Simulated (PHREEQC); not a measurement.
PHREEQC input (Pitzer model, pitzer.dat):

```
SOLUTION 1
  temp 25
  units mol/kgw
  pH 7 charge
  Cl 4.2
  Na 2
  Sr 1.1
END
```

Output (species under 1e-08 mol/kgw left out):

```
Initial solution 1.

-----------------------------Solution composition------------------------------

	Elements           Molality       Moles

	Cl                4.200e+00   4.200e+00
	Na                2.000e+00   2.000e+00
	Sr                1.100e+00   1.100e+00

----------------------------Description of solution----------------------------

                                       pH  =   6.388      Charge balance
                                       pe  =   4.000
    Specific Conductance (µS/cm,  25°C)  = 163815
                        Density (g/cm³)  =   1.19917
                               Volume (L)  =   1.07680
                        Activity of water  =   0.851
                 Ionic strength (mol/kgw)  =   5.300e+00
                       Mass of water (kg)  =   1.000e+00
                 Total alkalinity (eq/kg)  =   1.680e-15
                       Temperature (°C)  =  25.00
                  Electrical balance (eq)  =   1.688e-14
 Percent error, 100*(Cat-|An|)/(Cat+|An|)  =   0.00
                               Iterations  =   6
                         Gamma iterations  =   4
                      Osmotic coefficient  =   1.23028
                         Density of water  =   0.99704
                                  Total H  = 1.110124e+02
                                  Total O  = 5.550622e+01

----------------------------Distribution of species----------------------------

                                                    MacInnes  MacInnes
                                MacInnes       Log       Log       Log    mole V
   Species          Molality    Activity  Molality  Activity     Gamma  cm³/mol

   OH-             1.367e-07   2.106e-08    -6.864    -7.677    -0.812      3.81
   H+              1.367e-07   4.088e-07    -6.864    -6.388     0.476      0.00
   H2O             5.551e+01   8.506e-01     1.744    -0.070     0.000     18.07
Cl            4.200e+00
   Cl-             4.200e+00   2.513e+00     0.623     0.400    -0.223     19.99
Na            2.000e+00
   Na+             2.000e+00   2.513e+00     0.301     0.400     0.099      1.09
Sr            1.100e+00
   Sr+2            1.100e+00   9.771e-01     0.041    -0.010    -0.051    -11.17

------------------------------Saturation indices-------------------------------

  Phase               SI** log IAP   log K(298 K,   1 atm)

  H2O(g)           -1.57     -0.07    1.50  H2O
  Halite           -0.78      0.80    1.58  NaCl

**For a gas, SI = log10(fugacity). Fugacity = pressure * phi / 1 atm.
  For ideal gases, phi = 1.
```

No solid was allowed to form. Rows of some solids may be left out of the saturation table. The pe isn't typed and stays at its default of 4, so the indices of metals, sulfur and redox gases mean little.
